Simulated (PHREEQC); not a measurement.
**Acid mine or pickling water (model solution)**

A made-up water analysis in mg/L, 2.6 °C, pH 2.24, pe 10.2:

```tsv
constituent	mg/L
Na	185
K	64.1
Ca	113
Mg	18.9
Cl	207
S(6) as SO4	1070
Sr	4.36
```

Valence states are taken as typed.

All values are PHREEQC results (ion-association model, phreeqc.dat), not measurements.

Each row changes one thing in this solution. This is a speciation only: nothing precipitates in the calculation.

| case | ionic strength (mol/kgw) | SO4-2 (mol/kgw) | Ca+2 (mol/kgw) | HSO4- (mol/kgw) | CaSO4 (mol/kgw) | Mg+2 (mol/kgw) | SI of Gypsum (CaSO4:2H2O) |
|---|---|---|---|---|---|---|---|
| as made | 0.0339 | 0.00823 | 0.00209 | 0.00183 | 0.000707 | 0.000603 | -0.71 |
| all concentrations times 3 at the same typed pH | 0.0912 | 0.0241 | 0.00534 | (withheld) | (withheld) | 0.00156 | -0.07 |
| S(6) from 1070 to 2140 mg/L | 0.0520 | 0.0172 | (withheld) | 0.00352 | 0.00101 | 0.000523 | -0.55 |
| K from 64.1 to 192 mg/L | 0.0355 | 0.00821 | 0.00211 | 0.00181 | 0.000693 | 0.000607 | -0.72 |
| temperature from 2.6 to 65 °C at the same typed pH | 0.0290 | 0.00517 | 0.00211 | 0.00472 | (withheld) | 0.000433 | -0.87 |

Q: What belongs in the gaps?

A: 
- all concentrations times 3 at the same typed pH, HSO4- (mol/kgw): 0.00433
- all concentrations times 3 at the same typed pH, CaSO4 (mol/kgw): 0.00305
- S(6) from 1070 to 2140 mg/L, Ca+2 (mol/kgw): 0.00178
- temperature from 2.6 to 65 °C at the same typed pH, CaSO4 (mol/kgw): 0.000657

Some of these states are supersaturated (in Celestite, for instance). At this temperature some constants are extrapolated from 25 °C, and those without enthalpy data are left unchanged.
